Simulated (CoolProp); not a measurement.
A single-stage vapour-compression cycle with the fluid: evaporating at 289.15 K (dew point), condensing at 337.15 K (bubble point), superheat 10 K, subcooling 8 K, compressor efficiency 0.6, no pressure losses. The same conditions are run with several fluids, on thermodynamics alone (safety and materials aside).

Model: reference Helmholtz-energy equation of state of each fluid (n-hexane: Thol 2019; R1234ze(E): Thol 2016; R141b: Lemmon 2006; sulfur dioxide: Gao 2016; CH2F2 (R32): Tillner-Roth 1997; c-C4F8 (RC318): Platzer 1990), in CoolProp. The equations of Platzer and Polt are older, rougher fits.

```json
[
 {"fluid": "n-hexane", "cooling COP": "3.19", "pressure ratio": "6.48", "discharge temperature (K)": "353.0", "refrigerating effect (kJ/kg)": "296", "volumetric capacity (kJ/m³)": "139"},
 {"fluid": "R1234ze(E)", "cooling COP": "2.91", "pressure ratio": "3.73", "discharge temperature (K)": "358.6", "refrigerating effect (kJ/kg)": "126", "volumetric capacity (kJ/m³)": "2390"},
 {"fluid": "R141b", "cooling COP": "3.25", "pressure ratio": "4.96", "discharge temperature (K)": "375.3", "refrigerating effect (kJ/kg)": "191", "volumetric capacity (kJ/m³)": "511"},
 {"fluid": "sulfur dioxide", "cooling COP": "3.07", "pressure ratio": "4.26", "discharge temperature (K)": "456.9", "refrigerating effect (kJ/kg)": "316", "volumetric capacity (kJ/m³)": "2450"},
 {"fluid": "CH2F2 (R32)", "cooling COP": "2.62", "pressure ratio": "3.26", "discharge temperature (K)": "405.4", "refrigerating effect (kJ/kg)": "221", "volumetric capacity (kJ/m³)": "7430"},
 {"fluid": "c-C4F8 (RC318)", "cooling COP": "2.75", "pressure ratio": "3.99", "discharge temperature (K)": "340.0", "refrigerating effect (kJ/kg)": "70.4", "volumetric capacity (kJ/m³)": "1410"}
]
```
